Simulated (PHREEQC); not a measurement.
PHREEQC input (ion-association model, phreeqc.dat):

```
SOLUTION 1
  temp 25
  units mmol/kgw
  pH 7 charge
  B 8
END
```

Output (species under 1e-10 mol/kgw left out):

```
Initial solution 1.

-----------------------------Solution composition------------------------------

	Elements           Molality       Moles

	B                 8.000e-03   8.000e-03

----------------------------Description of solution----------------------------

                                       pH  =   5.668      Charge balance
                                       pe  =   4.000
    Specific Conductance (µS/cm,  25°C)  = 0
                        Density (g/cm³)  =   0.99722
                               Volume (L)  =   1.00328
                        Activity of water  =   1.000
                 Ionic strength (mol/kgw)  =   2.151e-06
                       Mass of water (kg)  =   1.000e+00
                 Total alkalinity (eq/kg)  =  -9.740e-16
                       Temperature (°C)  =  25.00
                  Electrical balance (eq)  =   9.740e-16
 Percent error, 100*(Cat-|An|)/(Cat+|An|)  =   0.00
                               Iterations  =   6
                                  Total H  = 1.110364e+02
                                  Total O  = 5.553022e+01

----------------------------Distribution of species----------------------------

                                               Log       Log       Log    mole V
   Species          Molality    Activity  Molality  Activity     Gamma  cm³/mol

   H+              2.151e-06   2.148e-06    -5.667    -5.668    -0.001      0.00
   OH-             4.720e-09   4.712e-09    -8.326    -8.327    -0.001     -4.14
   H2O             5.551e+01   9.999e-01     1.744    -0.000     0.000     18.07
B             8.000e-03
   H3BO3           7.998e-03   7.998e-03    -2.097    -2.097     0.000     39.23
   H2BO3-          2.147e-06   2.143e-06    -5.668    -5.669    -0.001     (0)

------------------------------Saturation indices-------------------------------

  Phase               SI** log IAP   log K(298 K,   1 atm)

  H2(g)           -19.38    -22.49   -3.10  H2
  H2O(g)           -1.50     -0.00    1.50  H2O
  O2(g)           -44.52    -47.41   -2.89  O2

**For a gas, SI = log10(fugacity). Fugacity = pressure * phi / 1 atm.
  For ideal gases, phi = 1.
```

No solid was allowed to form. Rows of some solids may be left out of the saturation table. The pe isn't typed and stays at its default of 4, so the indices of metals, sulfur and redox gases mean little. The printed conductance leaves out ions that have no diffusion coefficient in the database.
